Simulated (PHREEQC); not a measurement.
Synthetic water in mmol/kgw, 25 °C, pH 5.97, pe 9.6:

| constituent | mmol/kgw |
|---|---|
| Na | 0.00089 |
| K | 0.000361 |
| Ca | 0.00329 |
| Mg | 0.00145 |
| Cl | 0.000567 |
| S(6) | 0.00381 |
| Alkalinity (meq/kgw) | 0.00268 |
| Zn | 0.00028 |
| Ba | 2.13e-05 |
| Si | 9.21e-05 |
| Li | 0.00024 |
| Br | 0.000288 |

Valence states are taken as typed.

Computed with PHREEQC (ion-association model, wateq4f.dat).

Each row changes one thing in this solution. Precipitation was switched off in this run.

```
case                                             CO2 (mol/kgw)  HCO3- (mol/kgw)  CaSO4 (mol/kgw)  MgSO4 (mol/kgw)  HSO4- (mol/kgw)  ZnOH+ (mol/kgw)  SI of Quartz (SiO2)  SI of Barite (BaSO4)
-----------------------------------------------  -------------  ---------------  ---------------  ---------------  ---------------  ---------------  -------------------  --------------------
as made                                                8.98e-6          3.75e-6          2.39e-9          1.24e-9         3.90e-10         2.81e-10                -3.06                 -3.14
pH from 5.97 to 6.47 at the same alkalinity                  …          2.99e-6          2.39e-9          1.24e-9         1.23e-10                …                -3.06                 -3.14
Si from 9.21e-05 to 0.000276 mmol/kgw                  8.98e-6          3.75e-6          2.39e-9          1.24e-9         3.90e-10         2.81e-10                -2.58                 -3.14
all concentrations times 4 at the same typed pH        2.81e-5          1.18e-5          3.66e-8          1.89e-8          1.53e-9                …                -2.45                 -1.96
```

Complete the blanks.


- pH from 5.97 to 6.47 at the same alkalinity, CO2 (mol/kgw): 2.26e-6
- pH from 5.97 to 6.47 at the same alkalinity, ZnOH+ (mol/kgw): 8.88e-10
- all concentrations times 4 at the same typed pH, ZnOH+ (mol/kgw): 1.10e-9

Complexes and solids missing from the database can't appear.
